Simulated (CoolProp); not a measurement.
A single-stage vapour-compression cycle with the fluid: evaporating at 293.15 K (dew point), condensing at 345.15 K (bubble point), superheat 2 K, subcooling 5 K, compressor efficiency 0.7, no pressure losses. The same conditions are run with several fluids, on thermodynamics alone (safety and materials aside).

Computed with CoolProp (reference Helmholtz-energy equation of state of each fluid (propylene: Lemmon 2013; isopentane: Lemmon 2006; chloromethane (R40): Thol 2014; vinyl chloride: Thol 2022; CF3OCH3 (HFE-143m): Akasaka 2012; isobutene: Lemmon 2005)).

**Question.** Rank propylene, isopentane, chloromethane (R40), vinyl chloride, CF3OCH3 (HFE-143m), isobutene by cooling COP, highest first.

**Answer.** vinyl chloride (3.33), chloromethane (R40) (3.26), isopentane (3.19), isobutene (3.13), CF3OCH3 (HFE-143m) (2.82), propylene (2.68)

| fluid | pressure ratio | discharge temperature (K) | refrigerating effect (kJ/kg) | volumetric capacity (kJ/m³) |
|---|---|---|---|---|
| propylene | 3.15 | 366.5 | 211 | 4460 |
| isopentane | 4.89 | 345.1 | 241 | 562 |
| chloromethane (R40) | 3.74 | 409.8 | 303 | 3430 |
| vinyl chloride | 3.86 | 387.5 | 254 | 2350 |
| CF3OCH3 (HFE-143m) | 3.78 | 356.0 | 111 | 2590 |
| isobutene | 3.94 | 354.3 | 250 | 1620 |

The compression ends wet for: isopentane.
